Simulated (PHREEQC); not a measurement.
PHREEQC input (Pitzer model, pitzer.dat):

```
SOLUTION 1
  temp 25
  units mol/kgw
  pH 7 charge
  Cl 0.42
  Ca 0.21
END
```

Output (species under 1e-08 mol/kgw left out):

```
Initial solution 1.

-----------------------------Solution composition------------------------------

	Elements           Molality       Moles

	Ca                2.100e-01   2.100e-01
	Cl                4.200e-01   4.200e-01

----------------------------Description of solution----------------------------

                                       pH  =   6.823      Charge balance
                                       pe  =   4.000
    Specific Conductance (µS/cm,  25°C)  = 33779
                        Density (g/cm³)  =   1.01586
                               Volume (L)  =   1.00733
                        Activity of water  =   0.990
                 Ionic strength (mol/kgw)  =   6.300e-01
                       Mass of water (kg)  =   1.000e+00
                 Total alkalinity (eq/kg)  =   1.037e-15
                       Temperature (°C)  =  25.00
                  Electrical balance (eq)  =   2.809e-12
 Percent error, 100*(Cat-|An|)/(Cat+|An|)  =   0.00
                               Iterations  =   5
                         Gamma iterations  =   3
                      Osmotic coefficient  =   0.86256
                         Density of water  =   0.99704
                                  Total H  = 1.110124e+02
                                  Total O  = 5.550622e+01

----------------------------Distribution of species----------------------------

                                                    MacInnes  MacInnes
                                MacInnes       Log       Log       Log    mole V
   Species          Molality    Activity  Molality  Activity     Gamma  cm³/mol

   OH-             1.883e-07   6.665e-08    -6.725    -7.176    -0.451     -2.70
   H+              1.883e-07   1.504e-07    -6.725    -6.823    -0.098      0.00
   H2O             5.551e+01   9.903e-01     1.744    -0.004     0.000     18.07
Ca            2.100e-01
   Ca+2            2.100e-01   5.352e-02    -0.678    -1.272    -0.594    -16.73
Cl            4.200e-01
   Cl-             4.200e-01   2.660e-01    -0.377    -0.575    -0.198     18.77

------------------------------Saturation indices-------------------------------

  Phase               SI** log IAP   log K(298 K,   1 atm)

  H2O(g)           -1.51     -0.00    1.50  H2O
  Portlandite     -10.43    -15.62   -5.19  Ca(OH)2

**For a gas, SI = log10(fugacity). Fugacity = pressure * phi / 1 atm.
  For ideal gases, phi = 1.
```

Precipitation was switched off in this run. Species that the database lacks are ignored. Rows of some solids may be left out of the saturation table. The pe isn't typed and stays at its default of 4, so the indices of metals, sulfur and redox gases mean little.
